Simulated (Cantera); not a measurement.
**Adiabatic ignition**

An adiabatic, constant-pressure homogeneous reactor starts with 7.13 % C2H4, 19.5 % O2, 73.4 % N2, equivalence ratio 1.1, at 1550 K and 5.60 bar.

Cantera simulation using GRI-Mech 3.0 (53 species, 325 reactions); the numbers are that mechanism's predictions, not measurements. GRI-Mech 3.0 was tuned for natural gas; its chemistry of ethylene as a main component is partial and can be far from experiment. Above 3000 K some thermodynamic fits are extrapolated.

| t (s) | T (K) | x C2H4 | x O2 | x HCO | x CH3 | x NO | x CO |
|---|---|---|---|---|---|---|---|
| 5.00e-6 | 1632 | 0.0565 | 0.178 | 0.000150 | 0.00128 | 6.71e-9 | 0.00890 |
| 1.18e-5 | 2797 | <1e-12 | 0.0237 | 4.65e-7 | <1e-12 | 0.000354 | 0.0790 |
| 2.79e-5 | 2983 | <1e-12 | 0.0187 | 2.75e-7 | <1e-12 | 0.00163 | 0.0717 |
| 6.60e-5 | 3005 | <1e-12 | 0.0170 | 2.57e-7 | <1e-12 | 0.00440 | 0.0706 |
| 0.000156 | 2998 | <1e-12 | 0.0156 | 2.57e-7 | <1e-12 | 0.00849 | 0.0710 |
| 0.000368 | 2993 | <1e-12 | 0.0147 | 2.57e-7 | <1e-12 | 0.0113 | 0.0714 |
| 0.000871 | 2992 | <1e-12 | 0.0146 | 2.57e-7 | <1e-12 | 0.0117 | 0.0714 |
| 0.00206 | 2992 | <1e-12 | 0.0146 | 2.57e-7 | <1e-12 | 0.0117 | 0.0714 |
| 0.00486 | 2992 | <1e-12 | 0.0146 | 2.57e-7 | <1e-12 | 0.0117 | 0.0714 |
| 0.0115 | 2992 | <1e-12 | 0.0146 | 2.57e-7 | <1e-12 | 0.0117 | 0.0714 |
| 0.0271 | 2992 | <1e-12 | 0.0146 | 2.57e-7 | <1e-12 | 0.0117 | 0.0714 |
| 0.0641 | 2992 | <1e-12 | 0.0146 | 2.57e-7 | <1e-12 | 0.0117 | 0.0714 |
| 0.152 | 2992 | <1e-12 | 0.0146 | 2.57e-7 | <1e-12 | 0.0117 | 0.0714 |
| 0.358 | 2992 | <1e-12 | 0.0146 | 2.57e-7 | <1e-12 | 0.0117 | 0.0714 |
| 0.846 | 2992 | <1e-12 | 0.0146 | 2.57e-7 | <1e-12 | 0.0117 | 0.0714 |
| 2.00 | 2992 | <1e-12 | 0.0146 | 2.57e-7 | <1e-12 | 0.0117 | 0.0714 |
x: mole fraction; the columns are a selection and need not sum to one.

- time of steepest temperature rise: 6.43 µs
- temperature at 2.00 s: 2992 K
- equilibrium temperature: 2992 K
- x(C2H4) at 2.00 s: <1e-12 (gas-phase equilibrium <1e-12)
- x(O2) at 2.00 s: 0.0146 (gas-phase equilibrium 0.0146)
- x(HCO) at 2.00 s: 2.57e-7 (gas-phase equilibrium 2.57e-7)
